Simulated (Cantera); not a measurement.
Input: 1 mol SiC, 0.29 mol N₂O, 3 mol N₂, a varied amount of O₂, held at 0.150 Pa.

Method: chemical equilibrium by Gibbs-energy minimisation in Cantera with the NASA 1993 tables (ideal gas, pure condensed phases). Candidate condensed phases: C, Si, SiC, SiO₂, Si₂N₂O, Si₃N₄; 34 gas species. Mutual solubility and eutectic melting of coexisting phases are not modelled. Rates play no part.

**Question.** What condenses at these points (T in K, n(O₂) in mol): (1273, 0.053); (1248, 0.017); (1348, 0.0036); (1323, 0.12); (1098, 0.12); (1023, 0.0078); (1148, 0.053)?

**Answer.** 
| T (K) | n(O₂) in mol | condensed phases | Si condensed (%) |
|---|---|---|---|
| 1273 | 0.053 | SiC + Si₂N₂O | 98.1 |
| 1248 | 0.017 | SiC + Si₂N₂O | 99.4 |
| 1348 | 0.0036 | SiC | 85.1 |
| 1323 | 0.12 | SiC + Si₂N₂O | 86.0 |
| 1098 | 0.12 | C + Si₂N₂O | 100.0 |
| 1023 | 0.0078 | C + SiC + Si₂N₂O | 100.0 |
| 1148 | 0.053 | SiC + Si₂N₂O | 100.0 |
